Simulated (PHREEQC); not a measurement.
Dissolve 0.025 mol/kgw SrCl2 and 0.0085 mol/kgw Na2SO4 at 25 °C and 50 atm. Closed to the air; pH follows from the charge balance.

Model: ion-association model, phreeqc.dat, run in PHREEQC.

```json
{
 "ionic_strength": "0.0872 mol/kgw",
 "specific_conductance": "6340 µS/cm",
 "density": "1.004 g/cm³"
}
```

```tsv
species	molality	activity	log γ
Cl-	0.0500	0.0388	-0.110
Sr+2	0.0218	0.00892	-0.387
Na+	0.0168	0.0134	-0.101
SO4-2	0.00511	0.00199	-0.408
SrSO4	0.00323	0.00329	0.009
NaSO4-	0.000167	0.000133	-0.099
OH-	1.37e-7	1.06e-7	-0.112
H+	1.20e-7	9.96e-8	-0.080
HSO4-	2.32e-8	1.83e-8	-0.103
SrOH+	5.81e-9	4.60e-9	-0.101
```

No solid was allowed to form. Saturation is exceeded, for instance for Celestite; the values hold only as long as no solid forms. Under pressure, the constants of complexes without a molar volume in the database are unreliable.
